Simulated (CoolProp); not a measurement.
A single-stage vapour-compression cycle with the fluid: evaporating at 284.15 K (dew point), condensing at 309.15 K (bubble point), superheat 8 K, subcooling 5 K, compressor efficiency 0.8, no pressure losses. The same conditions are run with several fluids, on thermodynamics alone (safety and materials aside).

The numbers come from the reference Helmholtz-energy equation of state of each fluid (isohexane: Lemmon 2006; CH3F (R41): Lemmon 2006; acetone: Lemmon 2006; R143a: Lemmon and Jacobsen 2000; neopentane: Lemmon 2006; n-perfluorobutane: Gao 2022) in CoolProp.

| fluid | cooling COP | pressure ratio | discharge temperature (K) | refrigerating effect (kJ/kg) | volumetric capacity (kJ/m³) |
|---|---|---|---|---|---|
| isohexane | 8.67 | 2.86 | [?] | 325 | 178 |
| CH3F (R41) | 6.52 | 1.81 | 339.8 | 257 | [?] |
| acetone | 8.65 | 2.98 | 338.0 | [?] | 203 |
| R143a | [?] | 1.93 | 323.5 | 153 | 5540 |
| neopentane | 8.53 | [?] | 314.2 | 282 | 935 |
| n-perfluorobutane | 8.10 | 2.26 | 309.2 | 77.3 | 1340 |

Task: Fill in the missing entries.

Result: 
- isohexane, discharge temperature (K): 315.4
- CH3F (R41), volumetric capacity (kJ/m³): 13900
- acetone, refrigerating effect (kJ/kg): 516
- R143a, cooling COP: 7.83
- neopentane, pressure ratio: 2.25

The compression ends wet for: n-perfluorobutane.
